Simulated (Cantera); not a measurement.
Charge: 1 mol CHF₃, 2 mol H₂, at 925 K and 0.00180 bar.

Method: chemical equilibrium by Gibbs-energy minimisation in Cantera with the NASA 1993 tables (ideal gas, pure condensed phases). Candidate condensed phases: C, C₆H₆, C₇H₈, C₈H₁₈; 95 gas species. Equilibrium is a limit: real reactors are often held back by kinetics, nucleation or transport.

Base state: HF 0.750, H₂ 0.250, CH₄ 2.55e-5 (mole fractions); condensed: C(graphite).

Task: What changes in the equilibrium state with this change: pressure from 0.00180 bar to 0.100 bar?

Result: 
| species | before | after |
|---|---|---|
| HF | 0.750 | 0.751 |
| H₂ | 0.250 | 0.248 |
| CH₄ | 2.55e-5 | 0.00139 |
| C(graphite), mol | 1.000 | 0.994 |

Task: What changes in the equilibrium state with this change: temperature from 925 K to 2050 K?

Result: 
```
species            before     after
----------------  -------  --------
HF                  0.750     0.740
H₂                  0.250     0.234
H                 3.07e-9    0.0258
C₂H₂ (acetylene)    <1e-9  0.000248
F                   <1e-9   4.10e-5
CH₄               2.55e-5   3.66e-8
C(graphite), mol    1.000     0.998
```

Task: What changes in the equilibrium state with this change: H₂ from 2 to 0.71 mol?

Result: 
| species | before | after |
|---|---|---|
| HF | 0.750 | 0.943 |
| CF₄ | <1e-9 | 0.0565 |
| H₂ | 0.250 | <1e-9 |
| CH₄ | 2.55e-5 | <1e-9 |
| C(graphite), mol | 1.000 | 0.855 |
Gases not in the tables: C₂F₆ and larger saturated fluorocarbons.
